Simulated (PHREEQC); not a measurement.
PHREEQC input (ion-association model, wateq4f.dat):

```
SOLUTION 1
  temp 25
  units mmol/kgw
  pH 7 charge
  S(6) 27.036
  Ni 0.036
END
```

Output (species under 1e-12 mol/kgw left out):

```
Initial solution 1.

-----------------------------Solution composition------------------------------

	Elements           Molality       Moles

	Ni                3.600e-05   3.600e-05
	S(6)              2.704e-02   2.704e-02

----------------------------Description of solution----------------------------

                                       pH  =   1.501      Charge balance
                                       pe  =   4.000
                        Activity of water  =   0.999
                 Ionic strength (mol/kgw)  =   4.672e-02
                       Mass of water (kg)  =   1.000e+00
                 Total alkalinity (eq/kg)  =  -5.400e-02
                       Temperature (°C)  =  25.00
                  Electrical balance (eq)  =   8.641e-13
 Percent error, 100*(Cat-|An|)/(Cat+|An|)  =   0.00
                               Iterations  =   9
                                  Total H  = 1.110664e+02
                                  Total O  = 5.561436e+01

----------------------------Distribution of species----------------------------

                                               Log       Log       Log    mole V
   Species          Molality    Activity  Molality  Activity     Gamma  cm³/mol

   H+              3.681e-02   3.153e-02    -1.434    -1.501    -0.067      0.00
   H2O             5.551e+01   9.989e-01     1.744    -0.000     0.000     18.07
Ni            3.600e-05
   Ni+2            2.546e-05   1.180e-05    -4.594    -4.928    -0.334     (0)
   NiSO4           1.053e-05   1.065e-05    -4.977    -4.973     0.005     (0)
   Ni(SO4)2-2      5.710e-09   2.646e-09    -8.243    -8.577    -0.334     (0)
S(6)          2.704e-02
   HSO4-           1.719e-02   1.418e-02    -1.765    -1.848    -0.084     (0)
   SO4-2           9.832e-03   4.628e-03    -2.007    -2.335    -0.327     (0)
   NiSO4           1.053e-05   1.065e-05    -4.977    -4.973     0.005     (0)
   Ni(SO4)2-2      5.710e-09   2.646e-09    -8.243    -8.577    -0.334     (0)

------------------------------Saturation indices-------------------------------

  Phase               SI** log IAP   log K(298 K,   1 atm)

  Bunsenite       -14.38     -1.93   12.45  NiO
  H2(g)           -11.00    -14.15   -3.15  H2
  H2O(g)           -1.51     -0.00    1.51  H2O
  Morenosite       -4.91     -7.27   -2.36  NiSO4:7H2O
  Ni(OH)2         -12.73     -1.93   10.80  Ni(OH)2
  Ni4(OH)6SO4     -45.04    -13.04   32.00  Ni4(OH)6SO4
  O2(g)           -61.18    -64.08   -2.89  O2
  Retgersite       -5.23     -7.27   -2.04  NiSO4:6H2O

**For a gas, SI = log10(fugacity). Fugacity = pressure * phi / 1 atm.
  For ideal gases, phi = 1.
```

No solid was allowed to form. Complexes and solids missing from the database can't appear. Rows of some solids may be left out of the saturation table. The pe isn't typed and stays at its default of 4, so the indices of metals, sulfur and redox gases mean little.
